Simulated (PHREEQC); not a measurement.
Predominance of Ag at 25 °C: total Ag 2e-06 mol/kgw, S(6) 0.00045, in an inert sodium salt; pH is set by adding NaOH or an inert acid, and the ionic strength runs from 0.10 to 0.25 mol/kgw over the map. No CO2 enters from the air. The second axis is pe, inside the stability field of water, with full redox equilibrium. The run lets Ag2O, Ag2SO4, Acanthite, AgMetal precipitate or redissolve, and no other solid.  Each point names the form that holds most of the Ag.

The numbers come from PHREEQC with the ion-association model, wateq4f.dat.

Q: Which form predominates at each of these points? (1) pH 1, pe 17 (Eh 1.01 V); (2) pH 1, pe 3.5 (Eh 0.21 V); (3) pH 1, pe 11 (Eh 0.65 V); (4) pH 2, pe 2 (Eh 0.12 V); (5) pH 11, pe -8.5 (Eh -0.50 V).

A: (1) Ag+; (2) Acanthite (solid); (3) Ag+; (4) Acanthite (solid); (5) AgMetal (solid).

Phases and species missing from the database can't appear, and slow reactions may keep a real system off this map.
